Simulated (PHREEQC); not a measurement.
PHREEQC input (ion-association model, phreeqc.dat):

```
SOLUTION 1
  temp 25
  units mol/kgw
  pH 7 charge
  F 0.21014
  N(-3) 0.00014
  S(6) 0.009
  C(4) 1 CO2(g) -3.4
END
```

Output:

```
Initial solution 1.

-----------------------------Solution composition------------------------------

	Elements           Molality       Moles

	C(4)              1.346e-05   1.346e-05  Equilibrium with CO2(g)
	F                 2.101e-01   2.101e-01
	N(-3)             1.400e-04   1.400e-04
	S(6)              9.000e-03   9.000e-03

----------------------------Description of solution----------------------------

                                       pH  =   1.661      Charge balance
                                       pe  =   4.000
    Specific Conductance (µS/cm,  25°C)  = 8874
                        Density (g/cm³)  =   0.99934
                               Volume (L)  =   1.00575
                        Activity of water  =   0.996
                 Ionic strength (mol/kgw)  =   2.891e-02
                       Mass of water (kg)  =   1.000e+00
                 Total alkalinity (eq/kg)  =  -2.280e-01
                       Total CO2 (mol/kg)  =   1.346e-05
                       Temperature (°C)  =  25.00
                  Electrical balance (eq)  =  -2.298e-10
 Percent error, 100*(Cat-|An|)/(Cat+|An|)  =  -0.00
                               Iterations  =  15
                                  Total H  = 1.112410e+02
                                  Total O  = 5.554224e+01

----------------------------Distribution of species----------------------------

                                               Log       Log       Log    mole V
   Species          Molality    Activity  Molality  Activity     Gamma  cm³/mol

   H+              2.492e-02   2.182e-02    -1.603    -1.661    -0.058      0.00
   OH-             5.460e-13   4.620e-13   -12.263   -12.335    -0.073     -3.95
   H2O             5.551e+01   9.959e-01     1.744    -0.002     0.000     18.07
C(4)          1.346e-05
   CO2             1.346e-05   1.355e-05    -4.871    -4.868     0.003     34.43
   HCO3-           3.207e-10   2.750e-10    -9.494    -9.561    -0.067     24.88
   (CO2)2          3.346e-12   3.368e-12   -11.475   -11.473     0.003     68.87
   CO3-2           1.092e-18   5.912e-19   -17.962   -18.228    -0.267     -4.74
F             2.101e-01
   HF              1.928e-01   1.940e-01    -0.715    -0.712     0.003     12.50
   F-              7.009e-03   5.931e-03    -2.154    -2.227    -0.073     -1.18
   HF2-            5.184e-03   4.416e-03    -2.285    -2.355    -0.070     22.19
H(0)          6.695e-15
   H2              3.347e-15   3.370e-15   -14.475   -14.472     0.003     28.61
N(-3)         1.400e-04
   NH4+            1.364e-04   1.145e-04    -3.865    -3.941    -0.076     18.07
   NH4SO4-         3.571e-06   3.042e-06    -5.447    -5.517    -0.070     37.81
   NH3             2.971e-12   2.991e-12   -11.527   -11.524     0.003     24.42
O(0)          0.000e+00
   O2              0.000e+00   0.000e+00   -63.442   -63.439     0.003     30.40
S(6)          9.000e-03
   HSO4-           5.136e-03   4.374e-03    -2.289    -2.359    -0.070     40.41
   SO4-2           3.861e-03   2.062e-03    -2.413    -2.686    -0.272     15.03
   NH4SO4-         3.571e-06   3.042e-06    -5.447    -5.517    -0.070     37.81

------------------------------Saturation indices-------------------------------

  Phase               SI** log IAP   log K(298 K,   1 atm)

  CO2(g)           -3.40     -4.87   -1.47  CO2	 Pressure   0.0 atm, phi 1.000
  H2(g)           -11.37    -14.47   -3.10  H2
  H2O(g)           -1.50     -0.00    1.50  H2O
  NH3(g)          -13.32    -11.52    1.80  NH3
  O2(g)           -60.55    -63.44   -2.89  O2

**For a gas, SI = log10(fugacity). Fugacity = pressure * phi / 1 atm.
  For ideal gases, phi = 1.
```

No solid was allowed to form. Complexes and solids missing from the database can't appear. Rows of some solids may be left out of the saturation table. The pe isn't typed and stays at its default of 4, so the indices of metals, sulfur and redox gases mean little. The printed conductance leaves out ions that have no diffusion coefficient in the database.
